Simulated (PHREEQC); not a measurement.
Part of a PHREEQC output (ion-association model, wateq4f.dat) (species under 1e-09 mol/kgw left out):

```
Initial solution 1.

-----------------------------Solution composition------------------------------

	Elements           Molality       Moles

	C(4)              5.699e-03   5.699e-03  Equilibrium with CO2(g)
	I                 6.400e-05   6.400e-05
	Na                3.900e-03   3.900e-03
	P                 1.000e-03   1.000e-03
	Si                3.300e-06   3.300e-06

----------------------------Description of solution----------------------------

                                       pH  =   6.256      Charge balance
                                       pe  =   4.000
                        Activity of water  =   1.000
                 Ionic strength (mol/kgw)  =   4.019e-03
                       Mass of water (kg)  =   1.000e+00
                 Total alkalinity (eq/kg)  =   2.836e-03
                       Total CO2 (mol/kg)  =   5.699e-03
                       Temperature (°C)  =  30.00
                  Electrical balance (eq)  =   1.773e-16
 Percent error, 100*(Cat-|An|)/(Cat+|An|)  =   0.00
                               Iterations  =   8
                                  Total H  = 1.110170e+02
                                  Total O  = 5.552434e+01

----------------------------Distribution of species----------------------------

                                               Log       Log       Log    mole V
   Species          Molality    Activity  Molality  Activity     Gamma  cm³/mol

   H+              5.912e-07   5.550e-07    -6.228    -6.256    -0.027      0.00
   OH-             2.796e-08   2.607e-08    -7.553    -7.584    -0.030     (0)
   H2O             5.551e+01   9.998e-01     1.744    -0.000     0.000     18.09
C(4)          5.699e-03
   CO2             2.987e-03   2.989e-03    -2.525    -2.524     0.000     (0)
   HCO3-           2.707e-03   2.530e-03    -2.568    -2.597    -0.029     (0)
   NaHCO3          5.168e-06   5.173e-06    -5.287    -5.286     0.000     (0)
   CO3-2           3.078e-07   2.349e-07    -6.512    -6.629    -0.117     (0)
   NaCO3-          2.181e-08   2.038e-08    -7.661    -7.691    -0.029     (0)
I             6.400e-05
   I-              6.400e-05   5.972e-05    -4.194    -4.224    -0.030     (0)
Na            3.900e-03
   Na+             3.894e-03   3.636e-03    -2.410    -2.439    -0.030     (0)
   NaHCO3          5.168e-06   5.173e-06    -5.287    -5.286     0.000     (0)
   NaHPO4-         7.139e-07   6.673e-07    -6.146    -6.176    -0.029     (0)
   NaCO3-          2.181e-08   2.038e-08    -7.661    -7.691    -0.029     (0)
P             1.000e-03
   H2PO4-          8.757e-04   8.185e-04    -3.058    -3.087    -0.029     (0)
   HPO4-2          1.236e-04   9.413e-05    -3.908    -4.026    -0.118     (0)
   NaHPO4-         7.139e-07   6.673e-07    -6.146    -6.176    -0.029     (0)
   H3PO4           7.085e-08   7.092e-08    -7.150    -7.149     0.000     (0)
Si            3.300e-06
   H4SiO4          3.299e-06   3.302e-06    -5.482    -5.481     0.000     (0)
   H3SiO4-         1.113e-09   1.038e-09    -8.954    -8.984    -0.030     (0)

------------------------------Saturation indices-------------------------------

  Phase               SI** log IAP   log K(303 K,   1 atm)

  Chalcedony       -1.99     -5.48   -3.49  SiO2
  CO2(g)           -1.00     -2.52   -1.52  CO2
  Cristobalite     -1.96     -5.48   -3.52  SiO2
  H2(g)           -20.51    -23.68   -3.17  H2
  H2O(g)           -1.38     -0.00    1.38  H2O
  Nahcolite        -4.53     -5.04   -0.50  NaHCO3
  Natron          -10.39    -11.51   -1.12  Na2CO3:10H2O
  O2(g)           -40.50    -43.43   -2.93  O2
  Quartz           -1.57     -5.48   -3.91  SiO2
  Silicagel        -2.52     -5.48   -2.96  SiO2
  SiO2(a)          -2.81     -5.48   -2.67  SiO2
  Thermonatrite   -11.60    -11.51    0.09  Na2CO3:H2O
  Trona           -15.53    -16.54   -1.01  NaHCO3:Na2CO3:2H2O

**For a gas, SI = log10(fugacity). Fugacity = pressure * phi / 1 atm.
  For ideal gases, phi = 1.
```

Q: What share of the P does its main species hold, and what mean charge does dissolved P carry?

A: H2PO4- holds 88 % of the P; over all its species the charge per P is -1.12.

This is a speciation only: nothing precipitates in the calculation. Complexes and solids missing from the database can't appear. H3PO4, which wateq4f.dat lacks, is added to it with the constant of phreeqc.dat. Rows of some solids may be left out of the saturation table. The pe isn't typed and stays at its default of 4, so the indices of metals, sulfur and redox gases mean little.
